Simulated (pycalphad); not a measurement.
All values are pycalphad results on the COST 507 light-alloy database (1999) (1 atm), not direct measurements. No gas phase is included, though pure Mg would boil below 1377 °C. The data set is of 1999 and partly superseded. Diffusion is slow at the low end, where real alloys seldom reach equilibrium.

Molar enthalpy of Mg-2.546Cu-0.341Si (wt.%) in equilibrium (SER reference):

```json
[
 {"T (°C)": "1377", "H (kJ/mol)": "50.82", "phases": "LIQUID"},
 {"T (°C)": "1302", "H (kJ/mol)": "48.25", "phases": "LIQUID"},
 {"T (°C)": "1227", "H (kJ/mol)": "45.68", "phases": "LIQUID"},
 {"T (°C)": "1152", "H (kJ/mol)": "43.11", "phases": "LIQUID"},
 {"T (°C)": "1077", "H (kJ/mol)": "40.54", "phases": "LIQUID"},
 {"T (°C)": "1002", "H (kJ/mol)": "37.97", "phases": "LIQUID"},
 {"T (°C)": "927", "H (kJ/mol)": "35.40", "phases": "LIQUID"},
 {"T (°C)": "852", "H (kJ/mol)": "32.83", "phases": "LIQUID"},
 {"T (°C)": "777", "H (kJ/mol)": "30.27", "phases": "LIQUID"},
 {"T (°C)": "702", "H (kJ/mol)": "27.70", "phases": "LIQUID"},
 {"T (°C)": "677", "H (kJ/mol)": "26.84", "phases": "LIQUID"},
 {"T (°C)": "652", "H (kJ/mol)": "25.99", "phases": "LIQUID"},
 {"T (°C)": "627", "H (kJ/mol)": "20.43", "phases": "HCP_A3 + LIQUID"},
 {"T (°C)": "552", "H (kJ/mol)": "15.10", "phases": "HCP_A3 + LIQUID + MG2SI"},
 {"T (°C)": "477", "H (kJ/mol)": "11.91", "phases": "HCP_A3 + CUMG2 + MG2SI"},
 {"T (°C)": "452", "H (kJ/mol)": "11.16", "phases": "HCP_A3 + CUMG2 + MG2SI"},
 {"T (°C)": "402", "H (kJ/mol)": "9.69", "phases": "HCP_A3 + CUMG2 + MG2SI"},
 {"T (°C)": "327", "H (kJ/mol)": "7.55", "phases": "HCP_A3 + CUMG2 + MG2SI"},
 {"T (°C)": "252", "H (kJ/mol)": "5.46", "phases": "HCP_A3 + CUMG2 + MG2SI"},
 {"T (°C)": "177", "H (kJ/mol)": "3.44", "phases": "HCP_A3 + CUMG2 + MG2SI"},
 {"T (°C)": "102", "H (kJ/mol)": "1.47", "phases": "HCP_A3 + CUMG2 + MG2SI"}
]
```

Cooling from 652 °C to 477 °C, across the freezing range, releases 14.1 kJ/mol, or 570 J/g. The slope is 34 J/(mol K) in the liquid and 30 J/(mol K) just below the solidus, where it includes any heat of precipitation. Liquidus 639 °C, solidus 478 °C. Changes were sought between steps of 25 K, so a narrower field can be missed.

Database names, with the compositions (at.%) that they take in these runs: MG2SI: Mg 67 Si 33; CUMG2: Mg 67 Cu 33. HCP_A3 is hcp.
